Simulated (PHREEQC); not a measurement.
Part of a PHREEQC output (ion-association model, wateq4f.dat) (species under 1e-09 mol/kgw left out):

```
Initial solution 1.

-----------------------------Solution composition------------------------------

	Elements           Molality       Moles

	B                 6.300e-02   6.300e-02
	C(4)              4.749e-06   4.749e-06  Equilibrium with CO2(g)
	F                 2.520e-01   2.520e-01
	Na                6.300e-02   6.300e-02

----------------------------Description of solution----------------------------

                                       pH  =   2.944      Charge balance
                                       pe  =   4.000
                        Activity of water  =   0.997
                 Ionic strength (mol/kgw)  =   6.429e-02
                       Mass of water (kg)  =   1.000e+00
                 Total alkalinity (eq/kg)  =  -1.890e-01
                       Total CO2 (mol/kg)  =   4.749e-06
                       Temperature (°C)  =  84.00
                  Electrical balance (eq)  =  -2.834e-11
 Percent error, 100*(Cat-|An|)/(Cat+|An|)  =  -0.00
                               Iterations  =  15
                                  Total H  = 1.110486e+02
                                  Total O  = 5.552431e+01

----------------------------Distribution of species----------------------------

                                               Log       Log       Log    mole V
   Species          Molality    Activity  Molality  Activity     Gamma  cm³/mol

   H+              1.374e-03   1.137e-03    -2.862    -2.944    -0.082      0.00
   H2O             5.551e+01   9.975e-01     1.744    -0.001     0.000     18.59
B             6.300e-02
   BF4-            5.337e-02   4.045e-02    -1.273    -1.393    -0.120     (0)
   BF3OH-          4.075e-03   3.089e-03    -2.390    -2.510    -0.120     (0)
   H3BO3           2.882e-03   2.925e-03    -2.540    -2.534     0.006     (0)
   BF2(OH)2-       2.668e-03   2.022e-03    -2.574    -2.694    -0.120     (0)
   BF(OH)3-        7.745e-06   5.870e-06    -5.111    -5.231    -0.120     (0)
   H2BO3-          4.800e-09   3.638e-09    -8.319    -8.439    -0.120     (0)
C(4)          4.749e-06
   CO2             4.746e-06   4.817e-06    -5.324    -5.317     0.006     (0)
   HCO3-           2.360e-09   1.875e-09    -8.627    -8.727    -0.100     (0)
F             2.520e-01
   BF4-            5.337e-02   4.045e-02    -1.273    -1.393    -0.120     (0)
   HF              1.630e-02   1.654e-02    -1.788    -1.781     0.006     (0)
   BF3OH-          4.075e-03   3.089e-03    -2.390    -2.510    -0.120     (0)
   F-              3.899e-03   3.010e-03    -2.409    -2.521    -0.112     (0)
   BF2(OH)2-       2.668e-03   2.022e-03    -2.574    -2.694    -0.120     (0)
   HF2-            2.729e-04   2.107e-04    -3.564    -3.676    -0.112     (0)
   NaF             8.450e-05   8.576e-05    -4.073    -4.067     0.006     (0)
   H2F2            6.760e-05   6.860e-05    -4.170    -4.164     0.006     (0)
   BF(OH)3-        7.745e-06   5.870e-06    -5.111    -5.231    -0.120     (0)
Na            6.300e-02
   Na+             6.292e-02   4.952e-02    -1.201    -1.305    -0.104     (0)
   NaF             8.450e-05   8.576e-05    -4.073    -4.067     0.006     (0)

------------------------------Saturation indices-------------------------------

  Phase               SI** log IAP   log K(357 K,   1 atm)

  CO2(g)           -3.40     -5.32   -1.92  CO2
  H2(g)           -13.89    -17.25   -3.36  H2
  H2O(g)           -0.24     -0.00    0.24  H2O
  Nahcolite        -9.93    -10.03   -0.10  NaHCO3
  Natron          -19.13    -18.53    0.60  Na2CO3:10H2O
  O2(g)           -38.87    -41.98   -3.11  O2
  Thermonatrite   -18.31    -18.52   -0.21  Na2CO3:H2O
  Trona           -25.58    -28.56   -2.97  NaHCO3:Na2CO3:2H2O

**For a gas, SI = log10(fugacity). Fugacity = pressure * phi / 1 atm.
  For ideal gases, phi = 1.
```

Question: What share of the B does its main species hold, and what mean charge does dissolved B carry?

Answer: BF4- holds 85 % of the B; over all its species the charge per B is -0.95.

This is a speciation only: nothing precipitates in the calculation. Complexes and solids missing from the database can't appear. Away from 25 °C the constants follow the database's enthalpies or fits; those with neither stay at their 25 °C values. Real BF4- forms and hydrolyses slowly; the run takes it at equilibrium. Rows of some solids may be left out of the saturation table. The pe isn't typed and stays at its default of 4, so the indices of metals, sulfur and redox gases mean little. Solids whose constants lack an enthalpy keep their 25 °C log K in the table.
